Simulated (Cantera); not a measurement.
Feed: 1 mol Fe, 1.5 mol CO, 14 mol H2, at 1173.15 K and 1 atm.

Cantera equilibrium calculation (NASA polynomials, part measured and part estimated; ideal gas, pure solids and liquids). Candidate condensed phases: C, C6H6, C7H8, C8H18, Fe, Fe(CO)5, FeO, Fe(OH)2, Fe(OH)3, Fe2O3, Fe3O4, H2O; 114 gas species. Kinetics and transport are ignored.

Base state: H2 0.895, CO 0.0906, CH4 0.00704, H2O 0.00652, CO2 0.000518 (mole fractions); condensed: Fe(α).

Q: What changes in the equilibrium state with this change: 0.43 mol NH3 added?

A: 
```
species       before     after
----------  --------  --------
H2             0.895     0.887
CO            0.0906    0.0857
N2                 0    0.0133
NH3                0   2.12e-5
CO2         0.000518  0.000476
CH4          0.00704   0.00675
H2O          0.00652   0.00627
Fe(α), mol      1.00      1.00
```

Q: What changes in the equilibrium state with this change: 0.1 mol O2 added?

A: 
```
species       before    after
----------  --------  -------
H2             0.895    0.888
CO            0.0906   0.0931
H2O          0.00652   0.0149
CH4          0.00704  0.00310
CO2         0.000518  0.00122
Fe(α), mol      1.00     1.00
```
